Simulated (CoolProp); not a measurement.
A single-stage vapour-compression cycle with the fluid: evaporating at 232.15 K (dew point), condensing at 276.15 K (bubble point), superheat 2 K, subcooling 5 K, compressor efficiency 0.65, no pressure losses. The same conditions are run with several fluids, on thermodynamics alone (safety and materials aside).

Values from CoolProp's reference Helmholtz-energy equation of state of each fluid (R22: Kamei 1995; CHF3 (R23): Penoncello 2003; R407C: Lemmon 2003; hydrogen chloride: Thol 2018; R142b: Lemmon 2006; n-perfluorobutane: Gao 2022). Blends and air are pseudo-pure fits.

Problem. Rank R22, CHF3 (R23), R407C, hydrogen chloride, R142b, n-perfluorobutane by cooling COP, highest first.

Solution. R142b (3.04), R22 (2.97), hydrogen chloride (2.70), n-perfluorobutane (2.65), CHF3 (R23) (2.57), R407C (2.49)

```csv
fluid,pressure ratio,discharge temperature (K),refrigerating effect (kJ/kg),volumetric capacity (kJ/m³)
R22,5.46,340.3,191,883
CHF3 (R23),3.97,325.8,144,4080
R407C,7.68,336.2,191,714
hydrogen chloride,3.79,383.4,319,4940
R142b,7.16,317.9,195,230
n-perfluorobutane,8.14,276.2,69.2,130
```

The compression ends wet for: n-perfluorobutane.
